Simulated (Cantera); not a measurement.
Mixture: C2H4 : O2 : N2 = 1 : 2.14 : 8.06 (molar parts), at 33.0 bar, adiabatic and at constant volume. Ignition delay is the time to a rise of 400 K.

Detailed kinetics in Cantera: GRI-Mech 3.0 (53 species, 325 reactions). GRI-Mech 3.0 was tuned for natural gas; its chemistry of ethylene as a main component is partial and can be far from experiment. The pressure lies above the range GRI-Mech 3.0 was tuned for (to about 10 atm).

Question: Predict: delay at 1150 K; delay at 1300 K; delay at 1450 K; delay at 1600 K; delay at 1750 K; apparent activation energy between 1675 and 1825 K.

Answer: delay at 1150 K: 2.23 ms
delay at 1300 K: 0.123 ms
delay at 1450 K: 8.55 µs
delay at 1600 K: 1.41 µs
delay at 1750 K: 0.574 µs
apparent activation energy between 1675 and 1825 K: 120 kJ/mol
